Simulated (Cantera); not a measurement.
Input (Python, Cantera) and output of one run.

```python
import numpy as np
import cantera as ct

gas_names = """
    C2H4 O3 Na C2H2,acetylene
""".split()
cond_names = """
    NaOH(a) NaOH(L)
""".split()


# ... load() reads the species with a 1 bar reference pressure and builds the phases ...
species = {s.name: s for s in load("nasa_gas.yaml", gas_names) + load("nasa_condensed.yaml", cond_names)}
# Each term lists the table entries of one substance; the one whose range holds T is used.
reactions = {
    '3 C2H4(g) + 2 O3(g) + 6 Na(g) = 6 NaOH + 3 C2H2(g)':
        [(-3, ['C2H4']), (-2, ['O3']), (-6, ['Na']), (6, ['NaOH(a)', 'NaOH(L)']), (3, ['C2H2,acetylene'])],
}


def pick(names, T):
    return next(species[n] for n in names if species[n].thermo.min_temp <= T <= species[n].thermo.max_temp)


results = []
for label, terms in reactions.items():
    print(label)
    print("     T/K   dH/kJ  dS/(J/K)   dG/kJ   log10 K")
    for T in [300, 375, 525, 675, 825, 975, 1125, 1275, 1425, 1575, 1725, 1875]:
        used = [(nu, pick(names, T)) for nu, names in terms]
        dH = sum(nu * s.thermo.h(T) for nu, s in used) / 1e6
        dS = sum(nu * s.thermo.s(T) for nu, s in used) / 1e3
        dG = dH - T * dS / 1e3
        logK = -dG * 1e6 / (ct.gas_constant * T * np.log(10))
        results.append((label, T, dH, dS, dG, logK, [s.name for _, s in used]))
        print(f"{T:8g} {dH:8.1f} {dS:8.1f} {dG:8.1f} {logK:8.2f}")
```

Output:

```
3 C2H4(g) + 2 O3(g) + 6 Na(g) = 6 NaOH + 3 C2H2(g)
     T/K   dH/kJ  dS/(J/K)   dG/kJ   log10 K
     300  -2955.1  -1066.7  -2635.1   458.80
     375  -2943.1  -1031.0  -2556.5   356.09
     525  -2914.6   -967.6  -2406.6   239.44
     675  -2795.5   -768.0  -2277.1   176.21
     825  -2761.8   -722.8  -2165.5   137.10
     975  -2731.5   -689.0  -2059.7   110.34
    1125  -2703.9   -662.7  -1958.4    90.93
    1275  -2678.3   -641.3  -1860.6    76.23
    1425  -2654.7   -623.8  -1765.8    64.73
    1575  -2633.3   -609.5  -1673.4    55.50
    1725  -2614.1   -597.9  -1582.8    47.93
    1875  -2597.2   -588.4  -1493.9    41.62
```

Standard-state values (1 bar) from the NASA 1993 polynomials, evaluated with Cantera. Condensed species are held in their standard states even where they would react or evaporate.
